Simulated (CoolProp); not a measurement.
The fluid at 407.03 K and 2.69 MPa (gas) is heated at constant pressure to 424.7 K. The same conditions are run with several fluids, on thermodynamics alone (safety and materials aside).

Model: reference Helmholtz-energy equation of state of each fluid (1-butene: Lemmon 2005; cyclopropane: Polt 1992; carbonyl sulfide: Lemmon 2006; ethane: Bücker 2006; R152A: Outcalt 1996), in CoolProp. The equations of Platzer and Polt are older, rougher fits.

```tsv
fluid	heat (kJ/kg)	final density (kg/m³)
1-butene	47.3	59.0
cyclopropane	___	37.6
carbonyl sulfide	15.7	51.2
ethane	42.2	___
R152A	___	60.7
```

Question: Fill in the missing entries.

Answer: 
- cyclopropane, heat (kJ/kg): 39.4
- ethane, final density (kg/m³): 24.4
- R152A, heat (kJ/kg): 27.7
